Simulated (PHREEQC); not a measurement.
**Mixed reagents with polishing slurry liquid (model solution)**

Solution A (71 mmol/kgw Ba(NO3)2 and 0.17 mmol/kgw CsCl) is mixed with solution B (0.0098 mol H2SO4, 0.03 mol KNO3 and 0.089 mol CuSO4 per kg of water) at 30 °C; shares are by mass of water, 1 kg in all. Oxygen is held at 0.21 atm. CO2 from the air is kept out. Only these solids could form: Barite, Cu(OH)2, Brochantite, Antlerite, Atacamite, Cu2(OH)3NO3, Chalcanthite.

The series has 21 steps of share of solution B, from 0 to 1.

Equilibrium calculation in PHREEQC: ion-association model, wateq4f.dat.

Problem. Which solids form, in which order, and at which step of the series does each first stand?

Solution. Barite from share of solution B = 0.05 (pH 3.11), last present at share of solution B = 0.95.
